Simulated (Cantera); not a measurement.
Cantera with NASA thermochemical tables; ideal gases at 1 bar, condensed phases pure. Values are per mole of reaction as written; species without (g) are pure solids or liquids, kept so even where they would boil at 1 bar.

6 TaO₂(g) + C₂H₂(g) + 2 H₂O₂(g) → C₂H₅OH(g) + 3 Ta₂O₅, with ΔH° = -5123.4 kJ and ΔS° = -1641.0 J/K at 300 K.

How far is the shortcut ΔG° ≈ ΔH°(300 K) − T·ΔS°(300 K) from the full temperature-dependent value at 1900, 1975, 2050, 2125, 2200, 2275, 2350, 2425, 2500 K?


```csv
T (K),shortcut (kJ),full (kJ),difference (kJ),difference in log10 K,condensed phases
1900,-2005.5,-2242.3,236.8,-6.51,Ta₂O₅(s)
1975,-1882.5,-2138.8,256.4,-6.78,Ta₂O₅(s)
2050,-1759.4,-2035.9,276.5,-7.05,Ta₂O₅(s)
2125,-1636.3,-1945.4,309.1,-7.60,Ta₂O₅(l)
2200,-1513.2,-1857.2,344.0,-8.17,Ta₂O₅(l)
2275,-1390.2,-1769.8,379.7,-8.72,Ta₂O₅(l)
2350,-1267.1,-1683.2,416.2,-9.25,Ta₂O₅(l)
2425,-1144.0,-1597.5,453.5,-9.77,Ta₂O₅(l)
2500,-1020.9,-1512.4,491.5,-10.27,Ta₂O₅(l)
```
The shortcut ignores heat capacities and the phase changes listed.
